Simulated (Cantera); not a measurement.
A perfectly stirred reactor is fed with C₂H₄ : O₂ : N₂ = 0.012 : 0.017 : 1 (molar parts), at 0.900 bar; it is held at 1325 K, and followed from long to short residence time.

Model: GRI-Mech 3.0 (53 species, 325 reactions), integrated in Cantera. GRI-Mech 3.0 was tuned for natural gas; its chemistry of ethylene as a main component is partial and can be far from experiment.

| quantity | before | after |
|---|---|---|
| x(C₂H₄) at τ = 0.720 s | 0.000286 | 0.00103 |
| x(O₂) at τ = 0.720 s | 0.000507 | 0.000514 |
| x(CH₂) at τ = 0.720 s | 4.09e-8 | 2.36e-8 |
| x(CO) at τ = 0.720 s | 0.0127 | 0.0182 |
| x(H) at τ = 0.720 s | 9.28e-6 | 6.33e-6 |
| x(C₂H₄) at τ = 14.0 ms | 0.00141 | 0.00474 |
| x(O₂) at τ = 14.0 ms | 0.00272 | 0.00252 |
| x(CH₂) at τ = 14.0 ms | 7.10e-7 | 5.35e-7 |
| x(CO) at τ = 14.0 ms | 0.0134 | 0.0169 |
| x(H) at τ = 14.0 ms | 5.20e-5 | 3.17e-5 |

**Question.** Which change was made?
A) pressure from 0.900 bar to 14.0 bar
B) temperature 1325 to 1500 K
C) temperature 1325 to 950 K
D) C2H4 0.012 to 0.023 parts

**Answer.** D, C2H4 0.012 to 0.023 parts
